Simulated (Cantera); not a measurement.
A Cantera script and what it prints.

```python
import numpy as np
import cantera as ct

gas_names = """
    H HNO HNO2 HNO3 HO2 H2 H2O H2O2 N NH NH2 NH3 NH2OH NO NO2 NO3 N2 N2H2 N2H4 N2O O OH O2 O3 Si SiH
    SiH2 SiH3 SiH4 SiN SiO SiO2 Si2 Si2N Si3
""".split()
cond_names = """
    H2O(s) H2O(L) Si(cr) Si(L) SiO2(Lqz) SiO2(hqz) SiO2(L) Si2N2O(s) Si3N4(a)
""".split()


def load(file, names, dense=False):
    # The tables refer to 1 bar. Condensed volumes are neglected.
    table = {s.name: s for s in ct.Species.list_from_file(file)}
    out = []
    for n in names:
        d = dict(table[n].input_data)
        d["thermo"] = dict(d["thermo"], **{"reference-pressure": 1e5})
        if dense:
            d["equation-of-state"] = {"model": "constant-volume", "density": "1e6 g/cm^3"}
        out.append(ct.Species.from_dict(d))
    return out


gas = ct.Solution(thermo="ideal-gas", species=load("nasa_gas.yaml", gas_names))
cond = {s.name: ct.Solution(thermo="fixed-stoichiometry", species=[s], name=s.name)
        for s in load("nasa_condensed.yaml", cond_names, dense=True)}
atoms = {
    'SiO2': {'Si': 1, 'O': 2},
    'H2': {'H': 2},
    'N2': {'N': 2},
}
top_T = {'Si2N2O(s)': 2100, 'Si3N4(a)': 2400}  # K; cautious upper limits of use, not melting points


def equilibrate(T, P, feed):
    n = {}
    for name, mol in feed.items():
        for a, k in atoms[name].items():
            n[a] = n.get(a, 0.0) + k * mol
    gas.TPX = T, P, n
    mass = sum(n.values()) * gas.mean_molecular_weight
    gas.equilibrate("TP")
    valid = [c for c in cond.values() if c.min_temp <= T <= top_T.get(c.name, c.max_temp)]
    mix = ct.Mixture([(gas, mass / gas.mean_molecular_weight)] + [(c, 0.0) for c in valid])
    mix.T, mix.P = T, P
    mix.equilibrate("TP", solver="vcs", rtol=1e-11, max_steps=5000)
    return mix


results = []
feed = {'SiO2': 1, 'H2': 17, 'N2': 3.3}  # mol
for P in [10, 32, 100, 320, 1000, 3200, 10000, 32000, 100000, 320000, 1000000]:
    for T in [775, 875, 975, 1075, 1175, 1275, 1375, 1475, 1575, 1675, 1775]:
        mix = equilibrate(T, P, feed)
        results.append((T, P, feed, dict(zip(mix.species_names, mix.species_moles))))

for T, P, feed, n in results:
    print(f"{T:7g} {P:10.4g}  " + (" + ".join(c for c in cond_names if n.get(c, 0) > 1e-12) or "gas only"))
```

Result:

```
    775         10  SiO2(Lqz) + Si2N2O(s)
    875         10  SiO2(hqz) + Si2N2O(s)
    975         10  SiO2(hqz) + Si2N2O(s)
   1075         10  SiO2(hqz) + Si2N2O(s)
   1175         10  SiO2(hqz)
   1275         10  SiO2(hqz)
   1375         10  SiO2(hqz)
   1475         10  SiO2(hqz)
   1575         10  SiO2(hqz)
   1675         10  SiO2(hqz)
   1775         10  gas only
    775         32  SiO2(Lqz) + Si2N2O(s)
    875         32  SiO2(hqz) + Si2N2O(s)
    975         32  SiO2(hqz) + Si2N2O(s)
   1075         32  SiO2(hqz) + Si2N2O(s)
   1175         32  SiO2(hqz) + Si2N2O(s)
   1275         32  SiO2(hqz)
   1375         32  SiO2(hqz)
   1475         32  SiO2(hqz)
   1575         32  SiO2(hqz)
   1675         32  SiO2(hqz)
   1775         32  gas only
    775        100  SiO2(Lqz) + Si2N2O(s)
    875        100  SiO2(hqz) + Si2N2O(s)
    975        100  SiO2(hqz) + Si2N2O(s)
   1075        100  SiO2(hqz) + Si2N2O(s)
   1175        100  SiO2(hqz) + Si2N2O(s)
   1275        100  SiO2(hqz)
   1375        100  SiO2(hqz)
   1475        100  SiO2(hqz)
   1575        100  SiO2(hqz)
   1675        100  SiO2(hqz)
   1775        100  SiO2(L)
    775        320  SiO2(Lqz) + Si2N2O(s)
    875        320  SiO2(hqz) + Si2N2O(s)
    975        320  SiO2(hqz) + Si2N2O(s)
   1075        320  SiO2(hqz) + Si2N2O(s)
   1175        320  SiO2(hqz) + Si2N2O(s)
   1275        320  SiO2(hqz) + Si2N2O(s)
   1375        320  SiO2(hqz)
   1475        320  SiO2(hqz)
   1575        320  SiO2(hqz)
   1675        320  SiO2(hqz)
   1775        320  SiO2(L)
    775       1000  SiO2(Lqz) + Si2N2O(s)
    875       1000  SiO2(hqz) + Si2N2O(s)
    975       1000  SiO2(hqz) + Si2N2O(s)
   1075       1000  SiO2(hqz) + Si2N2O(s)
   1175       1000  SiO2(hqz) + Si2N2O(s)
   1275       1000  SiO2(hqz) + Si2N2O(s)
   1375       1000  SiO2(hqz) + Si2N2O(s)
   1475       1000  SiO2(hqz)
   1575       1000  SiO2(hqz)
   1675       1000  SiO2(hqz)
   1775       1000  SiO2(L)
    775       3200  SiO2(Lqz) + Si2N2O(s)
    875       3200  SiO2(hqz) + Si2N2O(s)
    975       3200  SiO2(hqz) + Si2N2O(s)
   1075       3200  SiO2(hqz) + Si2N2O(s)
   1175       3200  SiO2(hqz) + Si2N2O(s)
   1275       3200  SiO2(hqz) + Si2N2O(s)
   1375       3200  SiO2(hqz) + Si2N2O(s)
   1475       3200  SiO2(hqz)
   1575       3200  SiO2(hqz)
   1675       3200  SiO2(hqz)
   1775       3200  SiO2(L)
    775      1e+04  SiO2(Lqz) + Si2N2O(s)
    875      1e+04  SiO2(hqz) + Si2N2O(s)
    975      1e+04  SiO2(hqz) + Si2N2O(s)
   1075      1e+04  SiO2(hqz) + Si2N2O(s)
   1175      1e+04  SiO2(hqz) + Si2N2O(s)
   1275      1e+04  SiO2(hqz) + Si2N2O(s)
   1375      1e+04  SiO2(hqz) + Si2N2O(s)
   1475      1e+04  SiO2(hqz) + Si2N2O(s)
   1575      1e+04  SiO2(hqz)
   1675      1e+04  SiO2(hqz)
   1775      1e+04  SiO2(L)
    775    3.2e+04  SiO2(Lqz) + Si2N2O(s)
    875    3.2e+04  SiO2(hqz) + Si2N2O(s)
    975    3.2e+04  SiO2(hqz) + Si2N2O(s)
   1075    3.2e+04  SiO2(hqz) + Si2N2O(s)
   1175    3.2e+04  SiO2(hqz) + Si2N2O(s)
   1275    3.2e+04  SiO2(hqz) + Si2N2O(s)
   1375    3.2e+04  SiO2(hqz) + Si2N2O(s)
   1475    3.2e+04  SiO2(hqz) + Si2N2O(s)
   1575    3.2e+04  SiO2(hqz) + Si2N2O(s)
   1675    3.2e+04  SiO2(hqz)
   1775    3.2e+04  SiO2(L)
    775      1e+05  SiO2(Lqz) + Si2N2O(s)
    875      1e+05  SiO2(hqz) + Si2N2O(s)
    975      1e+05  SiO2(hqz) + Si2N2O(s)
   1075      1e+05  SiO2(hqz) + Si2N2O(s)
   1175      1e+05  SiO2(hqz) + Si2N2O(s)
   1275      1e+05  SiO2(hqz) + Si2N2O(s)
   1375      1e+05  SiO2(hqz) + Si2N2O(s)
   1475      1e+05  SiO2(hqz) + Si2N2O(s)
   1575      1e+05  SiO2(hqz) + Si2N2O(s)
   1675      1e+05  SiO2(hqz) + Si2N2O(s)
   1775      1e+05  SiO2(L)
    775    3.2e+05  SiO2(Lqz) + Si2N2O(s)
    875    3.2e+05  SiO2(hqz) + Si2N2O(s)
    975    3.2e+05  SiO2(hqz) + Si2N2O(s)
   1075    3.2e+05  SiO2(hqz) + Si2N2O(s)
   1175    3.2e+05  SiO2(hqz) + Si2N2O(s)
   1275    3.2e+05  SiO2(hqz) + Si2N2O(s)
   1375    3.2e+05  SiO2(hqz) + Si2N2O(s)
   1475    3.2e+05  SiO2(hqz) + Si2N2O(s)
   1575    3.2e+05  SiO2(hqz) + Si2N2O(s)
   1675    3.2e+05  SiO2(hqz) + Si2N2O(s)
   1775    3.2e+05  SiO2(L) + Si2N2O(s)
    775      1e+06  SiO2(Lqz) + Si2N2O(s)
    875      1e+06  SiO2(hqz) + Si2N2O(s)
    975      1e+06  SiO2(hqz) + Si2N2O(s)
   1075      1e+06  SiO2(hqz) + Si2N2O(s)
   1175      1e+06  SiO2(hqz) + Si2N2O(s)
   1275      1e+06  SiO2(hqz) + Si2N2O(s)
   1375      1e+06  SiO2(hqz) + Si2N2O(s)
   1475      1e+06  SiO2(hqz) + Si2N2O(s)
   1575      1e+06  SiO2(hqz) + Si2N2O(s)
   1675      1e+06  SiO2(hqz) + Si2N2O(s)
   1775      1e+06  SiO2(L) + Si2N2O(s)
```

Equilibrium computed with Cantera from the NASA thermochemical tables; the gas is ideal and each condensed phase is pure. N2 is the only nitrogen source here; it is nearly inert below about 1500 K, so the nitride shown seldom forms there in practice. Mutual solubility and eutectic melting of coexisting phases are not modelled. The tables hold silica as quartz up to 1696 K and as liquid above; real silica turns to tridymite and cristobalite and melts near 1996 K.
